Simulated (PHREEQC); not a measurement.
PHREEQC input (ion-association model, wateq4f.dat):

```
SOLUTION_SPECIES
  PO4-3 + 3H+ = H3PO4  # constants of phreeqc.dat
    -log_k 21.721
    -delta_h -10.1 kJ
SOLUTION 1
  temp 25
  units mol/kgw
  pH 7 charge
  P 0.26
  K 0.26
  S(6) 0.0015
  Ni 0.0015
END
```

Output (species under 1e-10 mol/kgw left out):

```
Initial solution 1.

-----------------------------Solution composition------------------------------

	Elements           Molality       Moles

	K                 2.600e-01   2.600e-01
	Ni                1.500e-03   1.500e-03
	P                 2.600e-01   2.600e-01
	S(6)              1.500e-03   1.500e-03

----------------------------Description of solution----------------------------

                                       pH  =   4.374      Charge balance
                                       pe  =   4.000
                        Activity of water  =   0.991
                 Ionic strength (mol/kgw)  =   2.659e-01
                       Mass of water (kg)  =   1.000e+00
                 Total alkalinity (eq/kg)  =  -3.058e-14
                       Temperature (°C)  =  25.00
                  Electrical balance (eq)  =   1.525e-13
 Percent error, 100*(Cat-|An|)/(Cat+|An|)  =   0.00
                               Iterations  =  10
                                  Total H  = 1.115324e+02
                                  Total O  = 5.655222e+01

----------------------------Distribution of species----------------------------

                                               Log       Log       Log    mole V
   Species          Molality    Activity  Molality  Activity     Gamma  cm³/mol

   H+              5.376e-05   4.230e-05    -4.270    -4.374    -0.104      0.00
   OH-             3.431e-10   2.346e-10    -9.465    -9.630    -0.165     (0)
   H2O             5.551e+01   9.911e-01     1.744    -0.004     0.000     18.07
K             2.600e-01
   K+              2.594e-01   1.790e-01    -0.586    -0.747    -0.161     (0)
   KSO4-           4.610e-04   3.360e-04    -3.336    -3.474    -0.137     (0)
   KHPO4-          1.321e-04   9.625e-05    -3.879    -4.017    -0.137     (0)
Ni            1.500e-03
   Ni+2            1.479e-03   4.350e-04    -2.830    -3.361    -0.531     (0)
   NiSO4           2.131e-05   2.266e-05    -4.671    -4.645     0.027     (0)
   NiOH+           1.911e-09   1.407e-09    -8.719    -8.852    -0.133     (0)
   Ni(SO4)2-2      1.105e-09   3.251e-10    -8.957    -9.488    -0.531     (0)
P             2.600e-01
   H2PO4-          2.577e-01   1.879e-01    -0.589    -0.726    -0.137     (0)
   H3PO4           1.100e-03   1.170e-03    -2.958    -2.932     0.027     (0)
   HPO4-2          1.024e-03   2.758e-04    -2.990    -3.559    -0.570     (0)
   KHPO4-          1.321e-04   9.625e-05    -3.879    -4.017    -0.137     (0)
S(6)          1.500e-03
   SO4-2           1.016e-03   2.671e-04    -2.993    -3.573    -0.580     (0)
   KSO4-           4.610e-04   3.360e-04    -3.336    -3.474    -0.137     (0)
   NiSO4           2.131e-05   2.266e-05    -4.671    -4.645     0.027     (0)
   HSO4-           1.549e-06   1.098e-06    -5.810    -5.959    -0.149     (0)
   Ni(SO4)2-2      1.105e-09   3.251e-10    -8.957    -9.488    -0.531     (0)

------------------------------Saturation indices-------------------------------

  Phase               SI** log IAP   log K(298 K,   1 atm)

  Bunsenite        -7.07      5.38   12.45  NiO
  H2(g)           -16.75    -19.90   -3.15  H2
  H2O(g)           -1.51     -0.00    1.51  H2O
  Morenosite       -4.60     -6.96   -2.36  NiSO4:7H2O
  Ni(OH)2          -5.42      5.38   10.80  Ni(OH)2
  Ni3(PO4)2        -1.85    -33.15  -31.30  Ni3(PO4)2
  Ni4(OH)6SO4     -22.80      9.20   32.00  Ni4(OH)6SO4
  O2(g)           -49.70    -52.59   -2.89  O2
  Retgersite       -4.92     -6.96   -2.04  NiSO4:6H2O

**For a gas, SI = log10(fugacity). Fugacity = pressure * phi / 1 atm.
  For ideal gases, phi = 1.
```

This is a speciation only: nothing precipitates in the calculation. Species that the database lacks are ignored. H3PO4, which wateq4f.dat lacks, is added to it with the constant of phreeqc.dat. The database has no phosphate complexes of Ni. Rows of some solids may be left out of the saturation table. The pe isn't typed and stays at its default of 4, so the indices of metals, sulfur and redox gases mean little.
